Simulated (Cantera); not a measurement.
Reactions in the system Cr-N-O

Standard-state values (1 bar) from the NASA 1993 polynomials, evaluated with Cantera. Values are per mole of reaction as written; species without (g) are pure solids or liquids, kept so even where they would boil at 1 bar.

4 N₂O(g) + Cr₂O₃ → 7 NO(g) + Cr₂N

| T (K) | ΔH° (kJ) | ΔS° (J/K) | ΔG° (kJ) | log10 K |
|---|---|---|---|---|
| 900 | 1314.4 | 568.9 | 802.4 | -46.57 |
| 1000 | 1312.5 | 566.8 | 745.6 | -38.95 |
| 1100 | 1310.6 | 565.0 | 689.0 | -32.72 |
| 1200 | 1308.8 | 563.5 | 632.6 | -27.54 |
| 1300 | 1307.1 | 562.1 | 576.3 | -23.16 |
| 1400 | 1305.5 | 560.9 | 520.2 | -19.41 |
| 1500 | 1304.0 | 559.9 | 464.2 | -16.16 |

8 N(g) + Cr₂O₃ → 3 N₂O(g) + 2 CrN

| T (K) | ΔH° (kJ) | ΔS° (J/K) | ΔG° (kJ) | log10 K |
|---|---|---|---|---|
| 900 | -2661.4 | -622.1 | -2101.4 | 121.96 |
| 1000 | -2663.7 | -624.6 | -2039.1 | 106.51 |
| 1100 | -2665.7 | -626.5 | -1976.5 | 93.86 |
| 1200 | -2667.4 | -628.0 | -1913.8 | 83.30 |
| 1300 | -2668.9 | -629.2 | -1850.9 | 74.37 |
| 1400 | -2670.2 | -630.1 | -1788.0 | 66.71 |
| 1500 | -2671.2 | -630.8 | -1724.9 | 60.07 |

2 Cr₂N + 12 NO(g) → 4 CrO₃(g) + 7 N₂(g)

| T (K) | ΔH° (kJ) | ΔS° (J/K) | ΔG° (kJ) | log10 K |
|---|---|---|---|---|
| 900 | -2039.2 | -298.1 | -1770.9 | 102.78 |
| 1000 | -2043.4 | -302.6 | -1740.9 | 90.93 |
| 1100 | -2048.2 | -307.1 | -1710.4 | 81.22 |
| 1200 | -2053.3 | -311.6 | -1679.5 | 73.10 |
| 1300 | -2059.0 | -316.1 | -1648.1 | 66.22 |
| 1400 | -2065.2 | -320.7 | -1616.2 | 60.30 |
| 1500 | -2071.9 | -325.3 | -1583.9 | 55.16 |

Cr₂N + 2 NO(g) → NO₂(g) + 2 CrN

```json
[
 {"T (K)": "900", "ΔH° (kJ)": "-254.4", "ΔS° (J/K)": "-165.5", "ΔG° (kJ)": "-105.4", "log10 K": "6.12"},
 {"T (K)": "1000", "ΔH° (kJ)": "-254.3", "ΔS° (J/K)": "-165.4", "ΔG° (kJ)": "-88.9", "log10 K": "4.64"},
 {"T (K)": "1100", "ΔH° (kJ)": "-254.3", "ΔS° (J/K)": "-165.4", "ΔG° (kJ)": "-72.3", "log10 K": "3.43"},
 {"T (K)": "1200", "ΔH° (kJ)": "-254.4", "ΔS° (J/K)": "-165.6", "ΔG° (kJ)": "-55.8", "log10 K": "2.43"},
 {"T (K)": "1300", "ΔH° (kJ)": "-254.8", "ΔS° (J/K)": "-165.8", "ΔG° (kJ)": "-39.2", "log10 K": "1.58"},
 {"T (K)": "1400", "ΔH° (kJ)": "-255.2", "ΔS° (J/K)": "-166.2", "ΔG° (kJ)": "-22.6", "log10 K": "0.84"},
 {"T (K)": "1500", "ΔH° (kJ)": "-255.8", "ΔS° (J/K)": "-166.6", "ΔG° (kJ)": "-6.0", "log10 K": "0.21"}
]
```
